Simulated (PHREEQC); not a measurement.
1 kg of water holding 0.051 mol H3BO3, 0.0041 mol KCl, 0.43 mol NaCl and 0.43 mol MgCl2 is evaporated at 25 °C; the solids stay in contact with the brine. CO2 from the air is kept out. Only these solids could form: Bischofite, Brucite, Carnallite, Halite, Sylvite, Borax, Boric_acid,s, KB5O8:4H2O, K2B4O7:4H2O, NaBO2:4H2O, NaB5O8:5H2O, Teepleite, MgCl2_4H2O.

The series has 16 steps of water left (kg), from 1 to 0.01692.

Equilibrium calculation in PHREEQC: Pitzer model, pitzer.dat.

Question: Which solids form, in which order, and at which step of the series does each first stand?

Answer: Halite from water left = 0.1711 kg (pH 2.57); Boric_acid,s from water left = 0.1407 kg (pH 2.31); Carnallite from water left = 0.0779 kg (pH 1.31); Bischofite from water left = 0.04773 kg (pH 1.13).

Complexes and solids missing from the database can't appear.
